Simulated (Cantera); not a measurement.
## Thermodynamics of metals in furnace atmospheres, feed Cu + CO2 + N2 + O2

Charge: 1 mol Cu, 3.2 mol CO2, 38 mol N2, a varied amount of O2, held at 9750 Torr.

Method: chemical equilibrium by Gibbs-energy minimisation in Cantera with the NASA 1993 tables (ideal gas, pure condensed phases). Candidate condensed phases: C, Cu, CuO, Cu2O; 27 gas species. Mutual solubility and eutectic melting of coexisting phases are not modelled. The numbers say what is thermodynamically allowed, not how fast it happens.

Stable condensed phases:

```
T in K \ n(O2) in mol
         0.072  0.18  0.29   0.4   0.5  0.61  0.72  0.83
   1298      A     A     B     B     B     B     B     B
   1248      A     A     B     B     C     C     C     D
   1198      A     A     B     C     C     D     D     D
   1148      A     A     C     C     C     D     D     D
   1098      A     A     C     C     C     D     D     D
   1048      A     A     C     C     C     D     D     D
    998      A     A     C     C     C     D     D     D
    948      A     A     C     C     C     D     D     D
    898      A     A     C     C     D     D     D     D
    848      A     A     C     C     D     D     D     D
    798      A     A     C     C     D     D     D     D
```

A: Cu + Cu2O; B: Cu2O; C: CuO + Cu2O; D: CuO.
